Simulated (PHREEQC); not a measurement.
PHREEQC input (ion-association model, wateq4f.dat):

```
SOLUTION 1
  temp 25
  units mmol/kgw
  pH 7 charge
  Se(6) 5.9
  Na 11.8
  S(6) 1.5
  Cl 86
  Ca 43
END
```

Output:

```
Initial solution 1.

-----------------------------Solution composition------------------------------

	Elements           Molality       Moles

	Ca                4.300e-02   4.300e-02
	Cl                8.600e-02   8.600e-02
	Na                1.180e-02   1.180e-02
	S(6)              1.500e-03   1.500e-03
	Se(6)             5.900e-03   5.900e-03

----------------------------Description of solution----------------------------

                                       pH  =   2.664      Charge balance
                                       pe  =   4.000
                        Activity of water  =   0.997
                 Ionic strength (mol/kgw)  =   1.478e-01
                       Mass of water (kg)  =   1.000e+00
                 Total alkalinity (eq/kg)  =  -3.000e-03
                       Temperature (°C)  =  25.00
                  Electrical balance (eq)  =   1.226e-14
 Percent error, 100*(Cat-|An|)/(Cat+|An|)  =   0.00
                               Iterations  =   7
                                  Total H  = 1.110154e+02
                                  Total O  = 5.553582e+01

----------------------------Distribution of species----------------------------

                                               Log       Log       Log    mole V
   Species          Molality    Activity  Molality  Activity     Gamma  cm³/mol

   H+              2.676e-03   2.166e-03    -2.573    -2.664    -0.092      0.00
   OH-             6.305e-12   4.610e-12   -11.200   -11.336    -0.136     (0)
   H2O             5.551e+01   9.974e-01     1.744    -0.001     0.000     18.07
Ca            4.300e-02
   Ca+2            4.231e-02   1.479e-02    -1.374    -1.830    -0.456     (0)
   CaSO4           6.784e-04   7.019e-04    -3.169    -3.154     0.015     (0)
   CaHSO4+         1.171e-05   8.906e-06    -4.931    -5.050    -0.119     (0)
   CaOH+           1.462e-12   1.131e-12   -11.835   -11.947    -0.112     (0)
Cl            8.600e-02
   Cl-             8.600e-02   6.320e-02    -1.066    -1.199    -0.134     (0)
H(0)          6.420e-17
   H2              3.210e-17   3.321e-17   -16.494   -16.479     0.015     (0)
Na            1.180e-02
   Na+             1.179e-02   8.957e-03    -1.929    -2.048    -0.119     (0)
   NaSO4-          1.396e-05   1.067e-05    -4.855    -4.972    -0.117     (0)
O(0)          0.000e+00
   O2              0.000e+00   0.000e+00   -59.440   -59.425     0.015     (0)
S(6)          1.500e-03
   SO4-2           7.292e-04   2.378e-04    -3.137    -3.624    -0.487     (0)
   CaSO4           6.784e-04   7.019e-04    -3.169    -3.154     0.015     (0)
   HSO4-           6.677e-05   5.007e-05    -4.175    -4.300    -0.125     (0)
   NaSO4-          1.396e-05   1.067e-05    -4.855    -4.972    -0.117     (0)
   CaHSO4+         1.171e-05   8.906e-06    -4.931    -5.050    -0.119     (0)
Se(6)         5.900e-03
   SeO4-2          5.654e-03   1.889e-03    -2.248    -2.724    -0.476     (0)
   HSeO4-          2.460e-04   1.870e-04    -3.609    -3.728    -0.119     (0)

------------------------------Saturation indices-------------------------------

  Phase               SI** log IAP   log K(298 K,   1 atm)

  Gypsum           -0.88     -5.46   -4.58  CaSO4:2H2O
  H2(g)           -13.33    -16.48   -3.15  H2
  H2O(g)           -1.51     -0.00    1.51  H2O
  Halite           -4.83     -3.25    1.58  NaCl
  Mirabilite       -6.62     -7.73   -1.11  Na2SO4:10H2O
  O2(g)           -56.53    -59.42   -2.89  O2
  Portlandite     -19.30      3.50   22.80  Ca(OH)2
  Thenardite       -7.54     -7.72   -0.18  Na2SO4

**For a gas, SI = log10(fugacity). Fugacity = pressure * phi / 1 atm.
  For ideal gases, phi = 1.
```

This is a speciation only: nothing precipitates in the calculation. Rows of some solids may be left out of the saturation table. The pe isn't typed and stays at its default of 4, so the indices of metals, sulfur and redox gases mean little.
